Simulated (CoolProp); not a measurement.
The fluid at 425.71 K and 0.25 MPa is throttled through a valve to 0.117 MPa with no heat exchange. The same conditions are run with several fluids, on thermodynamics alone (safety and materials aside).

The numbers come from the reference Helmholtz-energy equation of state of each fluid (isobutane: Bücker 2006; R365MFC: Lemmon 2016; R114: Platzer 1990; chloromethane (R40): Thol 2014; CHF3 (R23): Penoncello 2003) in CoolProp. The equations of Platzer and Polt are older, rougher fits.

Question: Rank isobutane, R365MFC, R114, chloromethane (R40), CHF3 (R23) by temperature change (K), highest first.

Answer: CHF3 (R23) (-0.6), isobutane (-1.0), R114 (-1.1), R365MFC (-1.3), chloromethane (R40) (-1.6)

```csv
fluid,final density (kg/m³)
isobutane,1.94
R365MFC,4.99
R114,5.73
chloromethane (R40),1.69
CHF3 (R23),2.32
```
